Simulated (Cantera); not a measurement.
Input (Python, Cantera):

```python
import numpy as np
import cantera as ct

gas = ct.Solution("gri30.yaml")
gas.TPX = 300, 44000, {'CO': 1, 'H2': 0.17, 'CH4': 0.84, 'O2': 2.98, 'N2': 11.2}
inlet = ct.Reservoir(gas, clone=True)
gas.equilibrate("HP")  # start burning
reactor = ct.IdealGasConstPressureReactor(gas, energy="on", clone=False)
exhaust = ct.Reservoir(gas, clone=True)
tau = [0.025, 0.013, 0.0073, 0.004, 0.0022, 0.0012, 0.00064, 0.00035, 0.00019, 0.0001, 5.7e-05, 3.1e-05][0]
for a, b in ((inlet, reactor), (reactor, exhaust)):
    ct.MassFlowController(a, b, mdot=lambda t: reactor.mass / tau)
net = ct.ReactorNet([reactor])
show = ['CO', 'H2', 'CH4', 'CH3', 'CH2O', 'H2O2']

rows = []
print(f"{'tau/s':>10s}{'T/K':>9s}" + "".join(f"{s:>11s}" for s in show))
for tau in [0.025, 0.013, 0.0073, 0.004, 0.0022, 0.0012, 0.00064, 0.00035, 0.00019, 0.0001, 5.7e-05, 3.1e-05]:
    net.initial_time = 0.0
    net.advance(30 * tau)
    before = gas.X
    net.advance(40 * tau)
    drift = np.max(np.abs(gas.X - before) / (gas.X + 1e-9))
    rows.append([gas.T, *gas[show].X, drift])
    print(f"{tau:10.3e}{gas.T:9.1f}" + "".join(f"{x:11.3e}" for x in gas[show].X))
```

It prints:

```
     tau/s      T/K         CO         H2        CH4        CH3       CH2O       H2O2
 2.500e-02   1931.1  8.298e-03  1.852e-03  1.280e-05  3.201e-06  1.927e-06  8.061e-08
 1.300e-02   1894.9  1.103e-02  2.531e-03  2.006e-05  4.590e-06  2.919e-06  1.059e-07
 7.300e-03   1855.8  1.381e-02  3.251e-03  3.040e-05  6.370e-06  4.229e-06  1.372e-07
 4.000e-03   1808.0  1.704e-02  4.101e-03  4.820e-05  9.106e-06  6.298e-06  1.834e-07
 2.200e-03   1753.2  2.062e-02  5.004e-03  7.908e-05  1.329e-05  9.561e-06  2.509e-07
 1.200e-03   1689.9  2.491e-02  5.914e-03  1.379e-04  2.017e-05  1.514e-05  3.543e-07
 6.400e-04   1614.0  3.098e-02  6.775e-03  2.685e-04  3.296e-05  2.607e-05  5.244e-07
 3.500e-04   1524.0  4.085e-02  7.543e-03  6.066e-04  5.945e-05  5.027e-05  8.053e-07
 1.900e-04    300.0  6.177e-02  1.050e-02  5.188e-02  2.815e-20  7.783e-18  2.096e-19
 1.000e-04    300.0  6.177e-02  1.050e-02  5.188e-02  2.179e-23  6.024e-21  1.623e-22
 5.700e-05    300.0  6.177e-02  1.050e-02  5.188e-02  1.377e-24  3.805e-22  1.025e-23
 3.100e-05    300.0  6.177e-02  1.050e-02  5.188e-02  8.695e-26  2.404e-23  6.475e-25
```

Detailed kinetics in Cantera: GRI-Mech 3.0 (53 species, 325 reactions).
